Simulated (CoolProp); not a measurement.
The fluid at 334.83 K and 13.5 MPa flows at 3 m/s in a round tube of 6 mm bore and 15 µm roughness, fully developed (64/Re and Nu = 3.66 if laminar; Colebrook and Gnielinski if turbulent). The same conditions are run with several fluids, on thermodynamics alone (safety and materials aside).

Computed with CoolProp (reference Helmholtz-energy equation of state of each fluid (n-octane: Beckmüller 2019; n-heptane: Span 2003; n-dodecane: Lemmon 2004; m-xylene: Zhou 2012; R152A: Outcalt 1996)).

```tsv
fluid	Reynolds number	Darcy friction factor	pressure drop (Pa/m)	heat-transfer coefficient (W/(m² K))	mass flow (kg/h)
n-octane	31000	0.0290	14800	5220	…
n-heptane	37800	0.0283	…	5750	203
n-dodecane	…	0.0323	17700	3570	…
m-xylene	34000	0.0287	18000	5540	256
R152A	113000	0.0262	16900	9270	262
```

Problem. Complete the blanks.

Solution. 
- n-octane, mass flow (kg/h): 208
- n-heptane, pressure drop (Pa/m): 14100
- n-dodecane, Reynolds number: 14300
- n-dodecane, mass flow (kg/h): 223

Transport values come from each fluid's own correlations; those of R152A are estimates that may be off by 10 % or more.
